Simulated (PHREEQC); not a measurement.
## Hard or scaling water: speciation

Solution (65 °C): 140 mmol/kgw CaCl2, 0.49 mmol/kgw CO2 and 0.3 mmol/kgw H4SiO4. Closed to the air; pH follows from the charge balance.

Model: ion-association model, phreeqc.dat, run in PHREEQC.

Question: Give the saturation index SI = log(IAP/K) of Chalcedony (SiO2), SiO2(a) (SiO2), before anything precipitates. Which could form?

Answer: Chalcedony -0.33; SiO2(a) -1.05. All of them are undersaturated. (pH 4.68.)

Away from 25 °C the constants follow the database's enthalpies or fits; those with neither stay at their 25 °C values.

A positive SI says that a solid can form, not how fast.
